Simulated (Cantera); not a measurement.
Standard-state values (1 bar) from the NASA 1993 polynomials, evaluated with Cantera. Values are per mole of reaction as written; species without (g) are pure solids or liquids, kept so even where they would boil at 1 bar.

Between 575 and 1475 K, where is each reaction favourable under standard conditions?
- CsOH → Cs(g) + OH(g)


- CsOH → Cs(g) + OH(g): ΔG° is 387 kJ at 575 K and 203 kJ at 1475 K; it stays positive (K < 1). ΔH° is 486 kJ and ΔS° 192 J/K at 1475 K.
